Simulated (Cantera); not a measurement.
Standard-state values (1 bar) from the NASA 1993 polynomials, evaluated with Cantera. Values are per mole of reaction as written; species without (g) are pure solids or liquids, kept so even where they would boil at 1 bar.

8 HCl(g) + 3 Fe + 2 N(g) ⇌ 3 FeCl2 + 2 NH4Cl

```
T (K)  ΔH° (kJ)  ΔS° (J/K)  ΔG° (kJ)  log10 K
-----  --------  ---------  --------  -------
498     -1838.7    -1284.9   -1198.9   125.75
523           ?          ?         ?        ?
548     -1835.5    -1278.7   -1134.8   108.16
573     -1833.7    -1275.5   -1102.9   100.53
598     -1831.8    -1272.3   -1071.0    93.55
623     -1829.8    -1269.0   -1039.2    87.13
648     -1827.7    -1265.6   -1007.6    81.22
673           ?          ?         ?        ?
698     -1823.1    -1258.8    -944.4    70.68
723     -1820.7    -1255.4    -913.0    65.96
748     -1818.2    -1252.0    -881.7    61.57
```

**Question.** Complete the blanks.

**Answer.** 
- 523, ΔH° (kJ): -1837.2
- 523, ΔS° (J/K): -1281.8
- 523, ΔG° (kJ): -1166.8
- 523, log10 K: 116.53
- 673, ΔH° (kJ): -1825.5
- 673, ΔS° (J/K): -1262.3
- 673, ΔG° (kJ): -976.0
- 673, log10 K: 75.75
